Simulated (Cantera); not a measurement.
A closed system holds: 1 mol SiO₂, 0.49 mol CH₄, 0.49 mol N₂, 0.39 mol C, held at 10000 Pa.

Cantera equilibrium calculation (NASA polynomials, part measured and part estimated; ideal gas, pure solids and liquids). Candidate condensed phases: C, C₆H₆, C₇H₈, C₈H₁₈, H₂O, Si, SiC, SiO₂, Si₂N₂O, Si₃N₄; 151 gas species. N₂ is the only nitrogen source here; it is nearly inert below about 1500 K, so the nitride shown seldom forms there in practice. Mutual solubility and eutectic melting of coexisting phases are not modelled. The tables hold silica as quartz up to 1696 K and as liquid above; real silica turns to tridymite and cristobalite and melts near 1996 K. Kinetics and transport are ignored.

Task: At 1450 K, list the 5 most abundant gas species with their mole fractions, and the condensed phases.

Result: H₂ 0.476, CO 0.428, N₂ 0.0956, HCN 0.000114, H₂O 6.98e-5. Condensed: SiO₂(β-quartz) + Si₂N₂O(s).
